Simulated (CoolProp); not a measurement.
The fluid at 298.15 K and 5.8 MPa (liquid) is heated at constant pressure to 353.4 K. The same conditions are run with several fluids, on thermodynamics alone (safety and materials aside).

The numbers come from the reference Helmholtz-energy equation of state of each fluid (R13: Platzer 1990; R1123: Akasaka 2020; octamethylcyclotetrasiloxane (D4): Thol 2015; R113: Marx 1992; dodecamethylcyclohexasiloxane (D6): Colonna 2008) in CoolProp. The equations of Platzer and Polt are older, rougher fits.

### Question
Rank R13, R1123, octamethylcyclotetrasiloxane (D4), R113, dodecamethylcyclohexasiloxane (D6) by heat (kJ/kg), highest first.

### Answer
R1123 (149), R13 (99.6), octamethylcyclotetrasiloxane (D4) (94.6), dodecamethylcyclohexasiloxane (D6) (89.6), R113 (51.7)

| fluid | final phase | final density (kg/m³) |
|---|---|---|
| R13 | supercritical | 316 |
| R1123 | supercritical | 328 |
| octamethylcyclotetrasiloxane (D4) | liquid | 899 |
| R113 | liquid | 1450 |
| dodecamethylcyclohexasiloxane (D6) | liquid | 925 |
